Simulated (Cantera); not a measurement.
What does this Cantera script print?

```python
import numpy as np
import cantera as ct

gas_names = [...]  # 91 gases of nasa_gas.yaml made of C, Cl, H
cond_names = """
    C(gr) C6H6(L) C7H8(L) C8H18(L),n-octa
""".split()


# ... load() reads the species with a 1 bar reference pressure and builds the phases ...
atoms = {
    'CCl4': {'C': 1, 'CL': 4},
    'HCl': {'H': 1, 'CL': 1},
}
top_T = {'C(gr)': 4500}  # K; cautious upper limits of use, not melting points


# ... equilibrate(T, P, feed) seeds the gas with the atoms and calls Mixture.equilibrate('TP', solver="vcs", rtol=1e-11, max_steps=5000) ...
results = []
feed = {'CCl4': 1, 'HCl': 0.029}  # mol
T = 1700  # K
P = 1000  # Pa
mix = equilibrate(T, P, feed)
results.append((T, P, feed, dict(zip(mix.species_names, mix.species_moles))))
x = sorted(zip(gas.X, gas.species_names), reverse=True)
print(f"T = {T:g} K  P = {P:g} Pa  gas = {mix.phase_moles(0):.4g} mol")
print("   x: " + "  ".join(f"{s} {v:.3e}" for v, s in x if v > 1e-05))
print("   condensed (mol): " + ("  ".join(f"{mix.phase(i).name} {mix.phase_moles(i):.4g}"
      for i in range(1, mix.n_phases) if mix.phase_moles(i) > 1e-12) or "none"))
```

Output:

```
T = 1700 K  P = 1000 Pa  gas = 3.417 mol
   x: CL 8.126e-01  CL2 1.789e-01  HCL 8.486e-03  C2CL2 1.230e-05
   condensed (mol): C(gr) 0.9999
```

Cantera equilibrium calculation (NASA polynomials, part measured and part estimated; ideal gas, pure solids and liquids).
